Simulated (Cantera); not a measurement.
Predominance diagram of Mg at 1350 K against the partial pressures of O2 and Cl2 (log10, bar). Cantera with NASA thermochemical tables; ideal gases at 1 bar, condensed phases pure. Candidates: Mg(l), MgCl2(l), MgO(s). Only these pure phases compete in this equilibrium. Not in the tables: oxide halides.

Problem. Which phase is stable at these pairs, and which metal-bearing vapour leads over it? (-10.5, -5.5); (-3.3, -10.9); (-17.7, -21.8); (1, -2.7); (-14.8, -10.9); (-10.5, 0); (-22, 0)

Solution. 
| log p(O2) | log p(Cl2) | phase | chief vapour | log p (bar) |
|---|---|---|---|---|
| -10.5 | -5.5 | MgO(s) | MgCl2 | -1.8 |
| -3.3 | -10.9 | MgO(s) | MgCl2 | -10.8 |
| -17.7 | -21.8 | MgO(s) | Mg | -8.7 |
| 1 | -2.7 | MgO(s) | MgCl2 | -4.7 |
| -14.8 | -10.9 | MgO(s) | MgCl2 | -5.0 |
| -10.5 | 0 | MgCl2(l) | MgCl2 | -1.2 |
| -22 | 0 | MgCl2(l) | MgCl2 | -1.2 |
